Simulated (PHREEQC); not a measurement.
PHREEQC input (ion-association model, phreeqc.dat):

```
SOLUTION 1
  temp 55
  units mol/kgw
  pH 7 charge
  F 0.063554
  K 0.00014
  Si 6.9e-05
END
```

Output (species under 1e-12 mol/kgw left out):

```
Initial solution 1.

-----------------------------Solution composition------------------------------

	Elements           Molality       Moles

	F                 6.355e-02   6.355e-02
	K                 1.400e-04   1.400e-04
	Si                6.900e-05   6.900e-05

----------------------------Description of solution----------------------------

                                       pH  =   2.286      Charge balance
                                       pe  =   4.000
    Specific Conductance (µS/cm,  55°C)  = 3685
                        Density (g/cm³)  =   0.98619
                               Volume (L)  =   1.01530
                        Activity of water  =   0.999
                 Ionic strength (mol/kgw)  =   5.802e-03
                       Mass of water (kg)  =   1.000e+00
                 Total alkalinity (eq/kg)  =  -6.341e-02
                       Temperature (°C)  =  55.00
                  Electrical balance (eq)  =  -1.577e-14
 Percent error, 100*(Cat-|An|)/(Cat+|An|)  =  -0.00
                               Iterations  =  11
                                  Total H  = 1.110756e+02
                                  Total O  = 5.550622e+01

----------------------------Distribution of species----------------------------

                                               Log       Log       Log    mole V
   Species          Molality    Activity  Molality  Activity     Gamma  cm³/mol

   H+              5.593e-03   5.178e-03    -2.252    -2.286    -0.033      0.00
   OH-             1.540e-11   1.412e-11   -10.812   -10.850    -0.038     -3.80
   H2O             5.551e+01   9.988e-01     1.744    -0.001     0.000     18.28
F             6.355e-02
   HF              5.644e-02   5.651e-02    -1.248    -1.248     0.001     13.45
   F-              4.487e-03   4.113e-03    -2.348    -2.386    -0.038     -1.58
   HF2-            1.108e-03   1.017e-03    -2.955    -2.993    -0.037     22.68
   SiF6-2          6.900e-05   4.930e-05    -4.161    -4.307    -0.146     43.25
K             1.400e-04
   K+              1.400e-04   1.284e-04    -3.854    -3.892    -0.038      9.71
Si            6.900e-05
   SiF6-2          6.900e-05   4.930e-05    -4.161    -4.307    -0.146     43.25
   H4SiO4          1.143e-10   1.145e-10    -9.942    -9.941     0.001     50.28

------------------------------Saturation indices-------------------------------

  Phase               SI** log IAP   log K(328 K,   1 atm)

  Chalcedony       -6.71     -9.94   -3.23  SiO2
  H2(g)           -12.70    -15.84   -3.14  H2
  H2O(g)           -0.81     -0.00    0.81  H2O
  O2(g)           -48.86    -51.91   -3.05  O2
  Quartz           -6.36     -9.94   -3.58  SiO2
  SiO2(a)          -7.45     -9.94   -2.49  SiO2

**For a gas, SI = log10(fugacity). Fugacity = pressure * phi / 1 atm.
  For ideal gases, phi = 1.
```

No solid was allowed to form. Away from 25 °C the constants follow the database's enthalpies or fits; those with neither stay at their 25 °C values. SiF6-2 is the database's only silicon fluoride. Rows of some solids may be left out of the saturation table. The pe isn't typed and stays at its default of 4, so the indices of metals, sulfur and redox gases mean little. The printed conductance leaves out ions that have no diffusion coefficient in the database. Solids whose constants lack an enthalpy keep their 25 °C log K in the table.
